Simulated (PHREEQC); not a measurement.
Part of a PHREEQC output (ion-association model, phreeqc.dat) (species under 1e-09 mol/kgw left out):

```
Initial solution 1.

-----------------------------Solution composition------------------------------

	Elements           Molality       Moles

	C(4)              5.364e-03   5.364e-03  Equilibrium with CO2(g)
	F                 3.863e-03   3.863e-03
	N(-3)             6.300e-05   6.300e-05
	P                 1.500e-02   1.500e-02

----------------------------Description of solution----------------------------

                                       pH  =   2.111      Charge balance
                                       pe  =   4.000
    Specific Conductance (µS/cm,  10°C)  = 2063
                        Density (g/cm³)  =   1.00067
                               Volume (L)  =   1.00111
                        Activity of water  =   0.999
                 Ionic strength (mol/kgw)  =   8.486e-03
                       Mass of water (kg)  =   1.000e+00
                 Total alkalinity (eq/kg)  =  -1.880e-02
                       Total CO2 (mol/kg)  =   5.364e-03
                       Temperature (°C)  =  10.00
                  Electrical balance (eq)  =  -2.205e-15
 Percent error, 100*(Cat-|An|)/(Cat+|An|)  =  -0.00
                               Iterations  =  13
                                  Total H  = 1.110615e+02
                                  Total O  = 5.557694e+01

----------------------------Distribution of species----------------------------

                                               Log       Log       Log    mole V
   Species          Molality    Activity  Molality  Activity     Gamma  cm³/mol

   H+              8.423e-03   7.751e-03    -2.075    -2.111    -0.036      0.00
   H2O             5.551e+01   9.994e-01     1.744    -0.000     0.000     18.02
C(4)          5.364e-03
   CO2             5.363e-03   5.373e-03    -2.271    -2.270     0.001     33.66
   (CO2)2          3.082e-07   3.088e-07    -6.511    -6.510     0.001     67.32
   HCO3-           2.611e-07   2.384e-07    -6.583    -6.623    -0.039     23.22
F             3.863e-03
   HF              3.431e-03   3.438e-03    -2.465    -2.464     0.001     11.64
   F-              4.225e-04   3.840e-04    -3.374    -3.416    -0.041     -1.63
   HF2-            4.809e-06   4.379e-06    -5.318    -5.359    -0.041     21.14
N(-3)         6.300e-05
   NH4+            6.300e-05   5.711e-05    -4.201    -4.243    -0.043     17.34
P             1.500e-02
   H2PO4-          8.058e-03   7.358e-03    -2.094    -2.133    -0.039     33.58
   H3PO4           6.942e-03   6.956e-03    -2.159    -2.158     0.001     46.38
   HPO4-2          7.789e-08   5.395e-08    -7.109    -7.268    -0.159      7.21

------------------------------Saturation indices-------------------------------

  Phase               SI** log IAP   log K(283 K,   1 atm)

  CO2(g)           -1.00     -2.27   -1.27  CO2	 Pressure   0.1 atm, phi 0.999
  H2(g)           -12.25    -15.30   -3.05  H2
  H2O(g)           -1.91     -0.00    1.91  H2O
  NH3(g)          -13.99    -11.86    2.13  NH3
  O2(g)           -64.11    -66.87   -2.77  O2

**For a gas, SI = log10(fugacity). Fugacity = pressure * phi / 1 atm.
  For ideal gases, phi = 1.
```

Problem. What share of the F does its main species hold, and what mean charge does dissolved F carry?

Solution. HF holds 89 % of the F; over all its species the charge per F is -0.11.

Precipitation was switched off in this run. Species that the database lacks are ignored. At this temperature some constants are extrapolated from 25 °C, and those without enthalpy data are left unchanged. Rows of some solids may be left out of the saturation table. The pe isn't typed and stays at its default of 4, so the indices of metals, sulfur and redox gases mean little. Solids whose constants lack an enthalpy keep their 25 °C log K in the table.
